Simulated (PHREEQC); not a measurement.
PHREEQC input (ion-association model, phreeqc.dat):

```
SOLUTION 1
  temp 43
  units mmol/kgw
  pH 7 charge
  F 20
  N(-3) 20
END
```

Output (species under 1e-12 mol/kgw left out):

```
Initial solution 1.

-----------------------------Solution composition------------------------------

	Elements           Molality       Moles

	F                 2.000e-02   2.000e-02
	N(-3)             2.000e-02   2.000e-02

----------------------------Description of solution----------------------------

                                       pH  =   6.048      Charge balance
                                       pe  =   4.000
    Specific Conductance (µS/cm,  43°C)  = 3369
                        Density (g/cm³)  =   0.99143
                               Volume (L)  =   1.00939
                        Activity of water  =   0.999
                 Ionic strength (mol/kgw)  =   1.997e-02
                       Mass of water (kg)  =   1.000e+00
                 Total alkalinity (eq/kg)  =  -2.773e-15
                       Temperature (°C)  =  43.00
                  Electrical balance (eq)  =   1.374e-14
 Percent error, 100*(Cat-|An|)/(Cat+|An|)  =   0.00
                               Iterations  =   5
                                  Total H  = 1.110924e+02
                                  Total O  = 5.550622e+01

----------------------------Distribution of species----------------------------

                                               Log       Log       Log    mole V
   Species          Molality    Activity  Molality  Activity     Gamma  cm³/mol

   H+              1.010e-06   8.951e-07    -5.996    -6.048    -0.052      0.00
   OH-             4.600e-08   3.970e-08    -7.337    -7.401    -0.064     -3.63
   H2O             5.551e+01   9.993e-01     1.744    -0.000     0.000     18.18
F             2.000e-02
   F-              1.996e-02   1.723e-02    -1.700    -1.764    -0.064     -1.26
   HF              3.219e-05   3.234e-05    -4.492    -4.490     0.002     13.15
   HF2-            2.731e-06   2.367e-06    -5.564    -5.626    -0.062     22.68
N(-3)         2.000e-02
   NH4+            1.996e-02   1.712e-02    -1.700    -1.766    -0.067     18.37
   NH3             3.589e-05   3.605e-05    -4.445    -4.443     0.002     24.84

------------------------------Saturation indices-------------------------------

  Phase               SI** log IAP   log K(316 K,   1 atm)

  H2(g)           -20.19    -23.32   -3.13  H2
  H2O(g)           -1.07     -0.00    1.07  H2O
  NH3(g)           -5.89     -4.44    1.45  NH3
  O2(g)           -37.26    -40.26   -3.00  O2

**For a gas, SI = log10(fugacity). Fugacity = pressure * phi / 1 atm.
  For ideal gases, phi = 1.
```

This is a speciation only: nothing precipitates in the calculation. Constants without temperature data keep their 25 °C values here. Rows of some solids may be left out of the saturation table. The pe isn't typed and stays at its default of 4, so the indices of metals, sulfur and redox gases mean little. Solids whose constants lack an enthalpy keep their 25 °C log K in the table.
